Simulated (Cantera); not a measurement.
Input: 1 mol Si, 5.4 mol HBr, at 0.000730 bar.

Method: chemical equilibrium by Gibbs-energy minimisation in Cantera with the NASA 1993 tables (ideal gas, pure condensed phases). Candidate condensed phases: Br2, Si; 19 gas species. Rates play no part.

### Question
At 648 K, list the 4 most abundant gas species with their mole fractions, and the condensed phases.

### Answer
H2 0.455, HBr 0.318, SiBr4 0.227, SiHBr3 1.31e-5. Condensed: gas only.
